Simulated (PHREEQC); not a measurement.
Make-up at 80 °C: 0.028 mol H2SO4, 0.0082 mol ZnSO4 and 0.22 mol MgSO4 per kg of water. Closed to the air; pH follows from the charge balance.

All values are PHREEQC results (ion-association model, wateq4f.dat), not measurements.

Task: Give the saturation index SI = log(IAP/K) of Goslarite (ZnSO4:7H2O), Epsomite (MgSO4:7H2O), before anything precipitates. Which could form?

Result: Goslarite -3.39; Epsomite -1.87. All of them are undersaturated. (pH 2.15.)

At this temperature some constants are extrapolated from 25 °C, and those without enthalpy data are left unchanged.
